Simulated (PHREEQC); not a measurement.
Consider water at 25 °C with 0.007 mol Ba(NO3)2, 0.00029 mol Na2SO4 and 0.0082 mol CsF per kg of water. Closed to the air; pH follows from the charge balance.

Equilibrium calculation in PHREEQC: ion-association model, wateq4f.dat.

Each row changes one thing in this solution. This is a speciation only: nothing precipitates in the calculation.

```json
[
 {"case": "as made", "pH": "7.50", "SO4-2 (mol/kgw)": "0.000147", "BaSO4 (mol/kgw)": "0.000142", "NaSO4- (mol/kgw)": "2.26e-7", "BaOH+ (mol/kgw)": "4.55e-9", "HSO4- (mol/kgw)": "2.85e-10", "SI of Barite (BaSO4)": "+3.43", "SI of Mirabilite (Na2SO4:10H2O)": "-9.61"},
 {"case": "0.007 mol/kgw MnCl2 added", "pH": "[?]", "SO4-2 (mol/kgw)": "0.000145", "BaSO4 (mol/kgw)": "0.000107", "NaSO4- (mol/kgw)": "1.94e-7", "BaOH+ (mol/kgw)": "1.31e-9", "HSO4- (mol/kgw)": "7.97e-10", "SI of Barite (BaSO4)": "+3.30", "SI of Mirabilite (Na2SO4:10H2O)": "[?]"},
 {"case": "CsF left out", "pH": "6.99", "SO4-2 (mol/kgw)": "0.000136", "BaSO4 (mol/kgw)": "0.000154", "NaSO4- (mol/kgw)": "2.26e-7", "BaOH+ (mol/kgw)": "1.51e-9", "HSO4- (mol/kgw)": "8.90e-10", "SI of Barite (BaSO4)": "+3.46", "SI of Mirabilite (Na2SO4:10H2O)": "[?]"},
 {"case": "diluted 5-fold with water", "pH": "[?]", "SO4-2 (mol/kgw)": "4.25e-5", "BaSO4 (mol/kgw)": "1.55e-5", "NaSO4- (mol/kgw)": "1.79e-8", "BaOH+ (mol/kgw)": "6.46e-10", "HSO4- (mol/kgw)": "1.85e-10", "SI of Barite (BaSO4)": "+2.46", "SI of Mirabilite (Na2SO4:10H2O)": "-11.34"}
]
```

### Question
Fill in the missing entries.

### Answer

- 0.007 mol/kgw MnCl2 added, pH: 7.00
- 0.007 mol/kgw MnCl2 added, SI of Mirabilite (Na2SO4:10H2O): -9.71
- CsF left out, SI of Mirabilite (Na2SO4:10H2O): -9.59
- diluted 5-fold with water, pH: 7.24

Complexes and solids missing from the database can't appear. Some of these states are supersaturated (in Barite, for instance).
